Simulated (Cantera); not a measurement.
Charge: 1 mol Ti(NMe2)4, 130 mol H2, 7.4 mol N2, at 2.90 mbar.

Equilibrium computed with Cantera from the NASA thermochemical tables; the gas is ideal and each condensed phase is pure. Candidate condensed phases: C, C6H6, C7H8, C8H18, Ti, TiC, TiN; 93 gas species. The feed counts by its element totals alone. TiN, TiC: taken at fixed stoichiometry. Condensed phases not in the tables: solid solutions among these carbides, nitrides and lower oxides. Rates play no part.

x: gas mole fraction; n: condensed amount in mol.

```json
[
 {"T (K)": "1023", "x H2": "0.941", "x N2": "0.0590", "x H": "7.46e-8", "x HCN": "[?]", "x C2H2 (acetylene)": "1.97e-9", "n C(graphite)": "7.97", "n TiN(s)": "1.00", "n TiC(s)": "0"},
 {"T (K)": "1123", "x H2": "0.941", "x N2": "0.0590", "x H": "7.67e-7", "x HCN": "[?]", "x C2H2 (acetylene)": "2.07e-8", "n C(graphite)": "7.99", "n TiN(s)": "1.00", "n TiC(s)": "0"},
 {"T (K)": "1223", "x H2": "0.941", "x N2": "0.0590", "x H": "5.42e-6", "x HCN": "[?]", "x C2H2 (acetylene)": "1.47e-7", "n C(graphite)": "7.99", "n TiN(s)": "1.00", "n TiC(s)": "0"},
 {"T (K)": "1323", "x H2": "0.938", "x N2": "0.0621", "x H": "2.85e-5", "x HCN": "[?]", "x C2H2 (acetylene)": "7.74e-7", "n C(graphite)": "6.99", "n TiN(s)": "0", "n TiC(s)": "1.00"},
 {"T (K)": "1423", "x H2": "0.938", "x N2": "0.0620", "x H": "0.000119", "x HCN": "[?]", "x C2H2 (acetylene)": "3.22e-6", "n C(graphite)": "6.98", "n TiN(s)": "0", "n TiC(s)": "1.00"},
 {"T (K)": "1523", "x H2": "0.937", "x N2": "0.0619", "x H": "0.000416", "x HCN": "[?]", "x C2H2 (acetylene)": "1.11e-5", "n C(graphite)": "6.95", "n TiN(s)": "0", "n TiC(s)": "1.00"},
 {"T (K)": "1623", "x H2": "0.936", "x N2": "0.0618", "x H": "0.00124", "x HCN": "[?]", "x C2H2 (acetylene)": "3.26e-5", "n C(graphite)": "6.90", "n TiN(s)": "0", "n TiC(s)": "1.00"},
 {"T (K)": "1723", "x H2": "0.934", "x N2": "0.0615", "x H": "0.00327", "x HCN": "[?]", "x C2H2 (acetylene)": "8.45e-5", "n C(graphite)": "6.82", "n TiN(s)": "0", "n TiC(s)": "1.00"},
 {"T (K)": "1823", "x H2": "0.929", "x N2": "0.0610", "x H": "0.00776", "x HCN": "[?]", "x C2H2 (acetylene)": "0.000196", "n C(graphite)": "6.68", "n TiN(s)": "0", "n TiC(s)": "1.000"},
 {"T (K)": "1923", "x H2": "0.920", "x N2": "0.0602", "x H": "0.0168", "x HCN": "[?]", "x C2H2 (acetylene)": "0.000415", "n C(graphite)": "6.47", "n TiN(s)": "0", "n TiC(s)": "1.000"}
]
```

Q: Some entries are withheld; supply them.

A: 
- 1023, x HCN: 1.75e-6
- 1123, x HCN: 7.05e-6
- 1223, x HCN: 2.25e-5
- 1323, x HCN: 6.18e-5
- 1423, x HCN: 0.000144
- 1523, x HCN: 0.000299
- 1623, x HCN: 0.000566
- 1723, x HCN: 0.000994
- 1823, x HCN: 0.00163
- 1923, x HCN: 0.00253
